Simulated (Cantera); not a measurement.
Charge: 1 mol SiH2Cl2, a varied amount of C3H8, 15 mol H2, 0.028 mol CH4, held at 750 Torr.

Points: T (K) = 1098, 1248, 1398, 1548, 1698, 1848, 1998, 2148, 2298, 2448, 2598; n(C3H8) (mol) = 0.042, 0.094, 0.14, 0.2, 0.25, 0.3, 0.35, 0.4, 0.45, 0.5, 0.56.

Cantera's Mixture.equilibrate('TP', solver="vcs", rtol=1e-11, max_steps=5000) on the NASA tables stopped like this:

```
ERROR: FAILURE its = 5001!

*******************************************************************************
CanteraError thrown by MultiPhase::equilibrate:
VCS solver failed. Return code: -1
*******************************************************************************
```

### Question
What got this run through?

### Answer
One answer among several that fit: The failure is numerical, not chemical. The same input converged with solver="gibbs", rtol=1e-10, max_steps=50000, and the result passed a check of the equilibrium conditions:
```
   1098      0.042  Si(cr) + SiC(b)
   1098      0.094  Si(cr) + SiC(b)
   1098       0.14  Si(cr) + SiC(b)
   1098        0.2  SiC(b)
   1098       0.25  SiC(b)
   1098        0.3  SiC(b)
   1098       0.35  SiC(b)
   1098        0.4  SiC(b)
   1098       0.45  C(gr) + SiC(b)
   1098        0.5  C(gr) + SiC(b)
   1098       0.56  C(gr) + SiC(b)
   1248      0.042  Si(cr) + SiC(b)
   1248      0.094  Si(cr) + SiC(b)
   1248       0.14  Si(cr) + SiC(b)
   1248        0.2  SiC(b)
   1248       0.25  SiC(b)
   1248        0.3  SiC(b)
   1248       0.35  SiC(b)
   1248        0.4  C(gr) + SiC(b)
   1248       0.45  C(gr) + SiC(b)
   1248        0.5  C(gr) + SiC(b)
   1248       0.56  C(gr) + SiC(b)
   1398      0.042  Si(cr) + SiC(b)
   1398      0.094  Si(cr) + SiC(b)
   1398       0.14  Si(cr) + SiC(b)
   1398        0.2  SiC(b)
   1398       0.25  SiC(b)
   1398        0.3  SiC(b)
   1398       0.35  C(gr) + SiC(b)
   1398        0.4  C(gr) + SiC(b)
   1398       0.45  C(gr) + SiC(b)
   1398        0.5  C(gr) + SiC(b)
   1398       0.56  C(gr) + SiC(b)
   1548      0.042  Si(cr) + SiC(b)
   1548      0.094  Si(cr) + SiC(b)
   1548       0.14  Si(cr) + SiC(b)
   1548        0.2  Si(cr) + SiC(b)
   1548       0.25  SiC(b)
   1548        0.3  SiC(b)
   1548       0.35  C(gr) + SiC(b)
   1548        0.4  C(gr) + SiC(b)
   1548       0.45  C(gr) + SiC(b)
   1548        0.5  C(gr) + SiC(b)
   1548       0.56  C(gr) + SiC(b)
   1698      0.042  Si(L) + SiC(b)
   1698      0.094  Si(L) + SiC(b)
   1698       0.14  Si(L) + SiC(b)
   1698        0.2  Si(L) + SiC(b)
   1698       0.25  SiC(b)
   1698        0.3  SiC(b)
   1698       0.35  C(gr) + SiC(b)
   1698        0.4  C(gr) + SiC(b)
   1698       0.45  C(gr) + SiC(b)
   1698        0.5  C(gr) + SiC(b)
   1698       0.56  C(gr) + SiC(b)
   1848      0.042  Si(L) + SiC(b)
   1848      0.094  Si(L) + SiC(b)
   1848       0.14  Si(L) + SiC(b)
   1848        0.2  Si(L) + SiC(b)
   1848       0.25  SiC(b)
   1848        0.3  SiC(b)
   1848       0.35  C(gr) + SiC(b)
   1848        0.4  C(gr) + SiC(b)
   1848       0.45  C(gr) + SiC(b)
   1848        0.5  C(gr) + SiC(b)
   1848       0.56  C(gr) + SiC(b)
   1998      0.042  Si(L) + SiC(b)
   1998      0.094  Si(L) + SiC(b)
   1998       0.14  Si(L) + SiC(b)
   1998        0.2  Si(L) + SiC(b)
   1998       0.25  SiC(b)
   1998        0.3  SiC(b)
   1998       0.35  C(gr) + SiC(b)
   1998        0.4  C(gr) + SiC(b)
   1998       0.45  C(gr) + SiC(b)
   1998        0.5  C(gr) + SiC(b)
   1998       0.56  C(gr) + SiC(b)
   2148      0.042  Si(L) + SiC(b)
   2148      0.094  Si(L) + SiC(b)
   2148       0.14  Si(L) + SiC(b)
   2148        0.2  Si(L) + SiC(b)
   2148       0.25  SiC(b)
   2148        0.3  SiC(b)
   2148       0.35  C(gr) + SiC(b)
   2148        0.4  C(gr) + SiC(b)
   2148       0.45  C(gr) + SiC(b)
   2148        0.5  C(gr) + SiC(b)
   2148       0.56  C(gr) + SiC(b)
   2298      0.042  Si(L) + SiC(b)
   2298      0.094  Si(L) + SiC(b)
   2298       0.14  Si(L) + SiC(b)
   2298        0.2  Si(L) + SiC(b)
   2298       0.25  SiC(b)
   2298        0.3  SiC(b)
   2298       0.35  SiC(b)
   2298        0.4  C(gr) + SiC(b)
   2298       0.45  C(gr) + SiC(b)
   2298        0.5  C(gr) + SiC(b)
   2298       0.56  C(gr) + SiC(b)
   2448      0.042  Si(L) + SiC(b)
   2448      0.094  Si(L) + SiC(b)
   2448       0.14  Si(L) + SiC(b)
   2448        0.2  Si(L) + SiC(b)
   2448       0.25  SiC(b)
   2448        0.3  SiC(b)
   2448       0.35  SiC(b)
   2448        0.4  C(gr) + SiC(b)
   2448       0.45  C(gr) + SiC(b)
   2448        0.5  C(gr) + SiC(b)
   2448       0.56  C(gr) + SiC(b)
   2598      0.042  Si(L) + SiC(b)
   2598      0.094  Si(L) + SiC(b)
   2598       0.14  Si(L) + SiC(b)
   2598        0.2  SiC(b)
   2598       0.25  SiC(b)
   2598        0.3  SiC(b)
   2598       0.35  SiC(b)
   2598        0.4  SiC(b)
   2598       0.45  C(gr) + SiC(b)
   2598        0.5  C(gr) + SiC(b)
   2598       0.56  C(gr) + SiC(b)
```

The gas is ideal and each condensed phase is pure. Mutual solubility and eutectic melting of coexisting phases are not modelled. The tables' values for SiCl3 are old estimates.
